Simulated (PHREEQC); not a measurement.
PHREEQC input (Pitzer model, pitzer.dat):

```
SOLUTION 1
  temp 25
  pressure 50
  units mol/kgw
  pH 7 charge
  Br 3.9
  Na 4.127
  S(6) 0.072
  Cl 0.083
END
```

Output (species under 1e-10 mol/kgw left out):

```
Initial solution 1.

-----------------------------Solution composition------------------------------

	Elements           Molality       Moles

	Br                3.900e+00   3.900e+00
	Cl                8.300e-02   8.300e-02
	Na                4.127e+00   4.127e+00
	S(6)              7.200e-02   7.200e-02

----------------------------Description of solution----------------------------

                                       pH  =   6.569      Charge balance
                                       pe  =   4.000
    Specific Conductance (µS/cm,  25°C)  = 203600
                        Density (g/cm³)  =   1.27610
                               Volume (L)  =   1.10991
                        Activity of water  =   0.839
                 Ionic strength (mol/kgw)  =   4.199e+00
                       Mass of water (kg)  =   1.000e+00
                 Total alkalinity (eq/kg)  =   2.220e-15
                       Temperature (°C)  =  25.00
                           Pressure (atm)  = 50.00
                  Electrical balance (eq)  =  -8.908e-13
 Percent error, 100*(Cat-|An|)/(Cat+|An|)  =  -0.00
                               Iterations  =  13
                         Gamma iterations  =   5
                      Osmotic coefficient  =   1.19099
                         Density of water  =   0.99925
                                  Total H  = 1.110124e+02
                                  Total O  = 5.579422e+01

----------------------------Distribution of species----------------------------

                                                    MacInnes  MacInnes
                                MacInnes       Log       Log       Log    mole V
   Species          Molality    Activity  Molality  Activity     Gamma  cm³/mol

   OH-             1.123e-07   3.250e-08    -6.950    -7.488    -0.538      2.53
   H+              7.504e-08   2.696e-07    -7.125    -6.569     0.555      0.00
   H2O             5.551e+01   8.390e-01     1.744    -0.076     0.000     18.03
Br            3.900e+00
   Br-             3.900e+00   2.694e+00     0.591     0.430    -0.161     26.08
Cl            8.300e-02
   Cl-             8.300e-02   4.821e-02    -1.081    -1.317    -0.236     19.80
Na            4.127e+00
   Na+             4.127e+00   5.118e+00     0.616     0.709     0.093      0.97
S(6)          7.200e-02
   SO4-2           7.200e-02   7.319e-04    -1.143    -3.136    -1.993     24.92
   HSO4-           3.723e-08   1.818e-08    -7.429    -7.741    -0.311     41.69

------------------------------Saturation indices-------------------------------

  Phase               SI** log IAP   log K(298 K,  50 atm)

  H2O(g)           -1.56     -0.08    1.49  H2O
  Halite           -2.19     -0.61    1.59  NaCl
  Mirabilite       -1.25     -2.48   -1.23  Na2SO4:10H2O
  Thenardite       -1.44     -1.72   -0.28  Na2SO4

**For a gas, SI = log10(fugacity). Fugacity = pressure * phi / 1 atm.
  For ideal gases, phi = 1.
```

No solid was allowed to form. Species that the database lacks are ignored. Under pressure, the constants of complexes without a molar volume in the database are unreliable. Rows of some solids may be left out of the saturation table. The pe isn't typed and stays at its default of 4, so the indices of metals, sulfur and redox gases mean little. Solids without a molar volume get a wrong pressure term in the table.
